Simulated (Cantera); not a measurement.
**SiF₄ + C₂H₂ + H₂ (silicon carbide growth)**

A closed system holds: 1 mol SiF₄, 0.057 mol C₂H₂, a varied amount of H₂, at 49.5 Torr.

These are equilibrium values from Cantera (NASA tables, ideal gas, pure condensed phases), not measurements of a reactor. Candidate condensed phases: C, C₆H₆, C₇H₈, C₈H₁₈, Si, SiC; 113 gas species. The tables' values for SiF₂, SiF₃ are old estimates. Rates play no part.

Q: Map the stable condensed phases over T = 1273, 1373, 1473, 1573, 1673, 1773, 1873, 1973, 2073, 2173, 2273, 2373 K and n(H₂) in mol = 7.6, 9.1, 11, 13, 16, 19, 22, 27, 32, 38, 46, 55.

A: 
```
T in K \ n(H₂) in mol
         7.6 9.1  11  13  16  19  22  27  32  38  46  55
   2373    A   A   B   B   B   B   B   B   B   B   B   B
   2273    A   A   A   A   B   B   B   B   B   B   B   B
   2173    A   A   A   A   A   A   C   D   D   D   D   D
   2073    A   A   A   A   A   C   C   D   D   D   D   D
   1973    A   A   A   A   A   C   C   D   D   D   D   D
   1873    A   A   A   A   C   C   C   C   D   D   D   D
   1773    A   A   A   C   C   C   C   C   D   D   D   D
   1673    A   A   C   C   C   C   C   C   C   C   D   D
   1573    A   C   C   C   C   C   C   C   C   C   C   D
   1473    A   C   C   C   C   C   C   C   C   C   C   C
   1373    A   C   C   C   C   C   C   C   C   C   C   C
   1273    A   A   A   A   C   C   C   C   C   C   C   C
```
A: C; B: gas only; C: C + SiC; D: SiC.
